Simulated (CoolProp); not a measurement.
The fluid at 306.95 K and 0.0136 MPa (gas) is heated at constant pressure to 352.6 K. The same conditions are run with several fluids, on thermodynamics alone (safety and materials aside).

The numbers come from the reference Helmholtz-energy equation of state of each fluid (n-pentane: Thol 2019; R1234ze(Z): Akasaka 2019; R245fa: Akasaka 2015; R125: Lemmon 2005; R11: Jacobsen 1992) in CoolProp.

Problem. Rank n-pentane, R1234ze(Z), R245fa, R125, R11 by heat (kJ/kg), highest first.

Solution. n-pentane (82.5), R245fa (42.0), R1234ze(Z) (40.4), R125 (38.2), R11 (27.3)

```
fluid       final density (kg/m³)
----------  ---------------------
n-pentane                   0.336
R1234ze(Z)                  0.531
R245fa                      0.623
R125                        0.557
R11                         0.639
```
